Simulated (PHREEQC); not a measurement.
Part of a PHREEQC output (ion-association model, wateq4f.dat) (species under 1e-09 mol/kgw left out):

```
Initial solution 1.

-----------------------------Solution composition------------------------------

	Elements           Molality       Moles

	F                 1.050e-02   1.050e-02
	K                 4.700e-03   4.700e-03
	P                 7.600e-05   7.600e-05
	Si                2.000e-04   2.000e-04

----------------------------Description of solution----------------------------

                                       pH  =   3.199      Charge balance
                                       pe  =   4.000
                        Activity of water  =   1.000
                 Ionic strength (mol/kgw)  =   5.579e-03
                       Mass of water (kg)  =   1.000e+00
                 Total alkalinity (eq/kg)  =  -5.876e-03
                       Temperature (°C)  =  25.00
                  Electrical balance (eq)  =  -6.283e-17
 Percent error, 100*(Cat-|An|)/(Cat+|An|)  =  -0.00
                               Iterations  =  12
                                  Total H  = 1.110177e+02
                                  Total O  = 5.550652e+01

----------------------------Distribution of species----------------------------

                                               Log       Log       Log    mole V
   Species          Molality    Activity  Molality  Activity     Gamma  cm³/mol

   H+              6.793e-04   6.322e-04    -3.168    -3.199    -0.031      0.00
   H2O             5.551e+01   9.997e-01     1.744    -0.000     0.000     18.07
F             1.050e-02
   F-              4.831e-03   4.456e-03    -2.316    -2.351    -0.035     (0)
   HF              4.220e-03   4.225e-03    -2.375    -2.374     0.001     (0)
   SiF6-2          1.999e-04   1.463e-04    -3.699    -3.835    -0.136     (0)
   HF2-            7.832e-05   7.224e-05    -4.106    -4.141    -0.035     (0)
   H2F2            4.646e-05   4.652e-05    -4.333    -4.332     0.001     (0)
K             4.700e-03
   K+              4.700e-03   4.336e-03    -2.328    -2.363    -0.035     (0)
P             7.600e-05
   H2PO4-          6.997e-05   6.476e-05    -4.155    -4.189    -0.034     (0)
   H3PO4           6.020e-06   6.028e-06    -5.220    -5.220     0.001     (0)
   HPO4-2          8.693e-09   6.359e-09    -8.061    -8.197    -0.136     (0)
Si            2.000e-04
   SiF6-2          1.999e-04   1.463e-04    -3.699    -3.835    -0.136     (0)
   H4SiO4          7.707e-08   7.717e-08    -7.113    -7.113     0.001     (0)

------------------------------Saturation indices-------------------------------

  Phase               SI** log IAP   log K(298 K,   1 atm)

  Chalcedony       -3.56     -7.11   -3.55  SiO2
  Cristobalite     -3.53     -7.11   -3.59  SiO2
  H2(g)           -14.40    -17.55   -3.15  H2
  H2O(g)           -1.51     -0.00    1.51  H2O
  O2(g)           -54.39    -57.28   -2.89  O2
  Quartz           -3.13     -7.11   -3.98  SiO2
  Silicagel        -4.09     -7.11   -3.02  SiO2
  SiO2(a)          -4.40     -7.11   -2.71  SiO2

**For a gas, SI = log10(fugacity). Fugacity = pressure * phi / 1 atm.
  For ideal gases, phi = 1.
```

**Question.** What share of the P does its main species hold, and what mean charge does dissolved P carry?

**Answer.** H2PO4- holds 92 % of the P; over all its species the charge per P is -0.92.

Precipitation was switched off in this run. Species that the database lacks are ignored. H3PO4, which wateq4f.dat lacks, is added to it with the constant of phreeqc.dat. SiF6-2 is the database's only silicon fluoride. Rows of some solids may be left out of the saturation table. The pe isn't typed and stays at its default of 4, so the indices of metals, sulfur and redox gases mean little.
